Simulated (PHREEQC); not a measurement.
Part of a PHREEQC output (ion-association model, wateq4f.dat) (species under 1e-09 mol/kgw left out):

```
Initial solution 1.

-----------------------------Solution composition------------------------------

	Elements           Molality       Moles

	F                 4.200e-04   4.200e-04
	Mn(2)             9.700e-02   9.700e-02
	Na                6.220e-03   6.220e-03
	S(6)              9.990e-02   9.990e-02

----------------------------Description of solution----------------------------

                                       pH  =   6.397      Charge balance
                                       pe  =   4.000
                        Activity of water  =   0.997
                 Ionic strength (mol/kgw)  =   2.190e-01
                       Mass of water (kg)  =   1.000e+00
                 Total alkalinity (eq/kg)  =   6.011e-15
                       Temperature (°C)  =  25.00
                  Electrical balance (eq)  =   7.243e-10
 Percent error, 100*(Cat-|An|)/(Cat+|An|)  =   0.00
                               Iterations  =   7
                                  Total H  = 1.110124e+02
                                  Total O  = 5.590582e+01

----------------------------Distribution of species----------------------------

                                               Log       Log       Log    mole V
   Species          Molality    Activity  Molality  Activity     Gamma  cm³/mol

   H+              5.053e-07   4.013e-07    -6.296    -6.397    -0.100      0.00
   OH-             3.557e-08   2.488e-08    -7.449    -7.604    -0.155     (0)
   H2O             5.551e+01   9.973e-01     1.744    -0.001     0.000     18.07
F             4.200e-04
   F-              3.774e-04   2.640e-04    -3.423    -3.578    -0.155     (0)
   MnF+            4.184e-05   3.066e-05    -4.378    -4.513    -0.135     (0)
   NaF             6.158e-07   6.477e-07    -6.211    -6.189     0.022     (0)
   HF              1.511e-07   1.589e-07    -6.821    -6.799     0.022     (0)
Mn(2)         9.700e-02
   Mn+2            5.268e-02   1.679e-02    -1.278    -1.775    -0.497     (0)
   MnSO4           4.428e-02   4.657e-02    -1.354    -1.332     0.022     (0)
   MnF+            4.184e-05   3.066e-05    -4.378    -4.513    -0.135     (0)
   MnOH+           1.463e-06   1.072e-06    -5.835    -5.970    -0.135     (0)
Na            6.220e-03
   Na+             5.769e-03   4.263e-03    -2.239    -2.370    -0.131     (0)
   NaSO4-          4.501e-04   3.333e-04    -3.347    -3.477    -0.130     (0)
   NaF             6.158e-07   6.477e-07    -6.211    -6.189     0.022     (0)
S(6)          9.990e-02
   SO4-2           5.517e-02   1.560e-02    -1.258    -1.807    -0.549     (0)
   MnSO4           4.428e-02   4.657e-02    -1.354    -1.332     0.022     (0)
   NaSO4-          4.501e-04   3.333e-04    -3.347    -3.477    -0.130     (0)
   HSO4-           8.422e-07   6.086e-07    -6.075    -6.216    -0.141     (0)

------------------------------Saturation indices-------------------------------

  Phase               SI** log IAP   log K(298 K,   1 atm)

  Birnessite      -11.79     31.81   43.60  MnO2
  H2(g)           -20.79    -23.94   -3.15  H2
  H2O(g)           -1.51     -0.00    1.51  H2O
  Hausmannite      -7.19     53.84   61.03  Mn3O4
  Manganite        -3.93     21.41   25.34  MnOOH
  Mirabilite       -5.45     -6.56   -1.11  Na2SO4:10H2O
  MnSO4            -6.25     -3.58    2.67  MnSO4
  Nsutite         -10.76     31.81   42.56  MnO2
  O2(g)           -41.60    -44.50   -2.89  O2
  Pyrochroite      -4.18     11.02   15.20  Mn(OH)2
  Pyrolusite       -9.57     31.81   41.38  MnO2
  Thenardite       -6.37     -6.55   -0.18  Na2SO4

**For a gas, SI = log10(fugacity). Fugacity = pressure * phi / 1 atm.
  For ideal gases, phi = 1.
```

Problem. What share of the F does its main species hold, and what mean charge does dissolved F carry?

Solution. F- holds 90 % of the F; over all its species the charge per F is -0.80.

Precipitation was switched off in this run. Species that the database lacks are ignored. Rows of some solids may be left out of the saturation table. The pe isn't typed and stays at its default of 4, so the indices of metals, sulfur and redox gases mean little.
